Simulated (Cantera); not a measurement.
Cantera run:

```python
import numpy as np
import cantera as ct

gas_names = """
    H2O H
""".split()
cond_names = """
    Hg(cr) Hg(L) HgO(s)
""".split()


# ... load() reads the species with a 1 bar reference pressure and builds the phases ...
species = {s.name: s for s in load("nasa_gas.yaml", gas_names) + load("nasa_condensed.yaml", cond_names)}
# Each term lists the table entries of one substance; the one whose range holds T is used.
reactions = {
    'H2O(g) + Hg = HgO + 2 H(g)':
        [(-1, ['H2O']), (-1, ['Hg(cr)', 'Hg(L)']), (1, ['HgO(s)']), (2, ['H'])],
}


def pick(names, T):
    return next(species[n] for n in names if species[n].thermo.min_temp <= T <= species[n].thermo.max_temp)


results = []
for label, terms in reactions.items():
    print(label)
    print("     T/K   dH/kJ  dS/(J/K)   dG/kJ   log10 K")
    for T in [425, 450, 475, 500, 525, 550, 575]:
        used = [(nu, pick(names, T)) for nu, names in terms]
        dH = sum(nu * s.thermo.h(T) for nu, s in used) / 1e6
        dS = sum(nu * s.thermo.s(T) for nu, s in used) / 1e3
        dG = dH - T * dS / 1e3
        logK = -dG * 1e6 / (ct.gas_constant * T * np.log(10))
        results.append((label, T, dH, dS, dG, logK, [s.name for _, s in used]))
        print(f"{T:8g} {dH:8.1f} {dS:8.1f} {dG:8.1f} {logK:8.2f}")
```

Output:

```
H2O(g) + Hg = HgO + 2 H(g)
     T/K   dH/kJ  dS/(J/K)   dG/kJ   log10 K
     425    590.4     44.3    571.6   -70.25
     450    591.2     45.9    570.5   -66.22
     475    591.9     47.6    569.3   -62.60
     500    592.7     49.1    568.1   -59.35
     525    593.4     50.6    566.9   -56.40
     550    594.2     52.1    565.6   -53.71
     575    595.0     53.5    564.2   -51.26
```

Standard-state values (1 bar) from the NASA 1993 polynomials, evaluated with Cantera. Condensed species are held in their standard states even where they would react or evaporate.
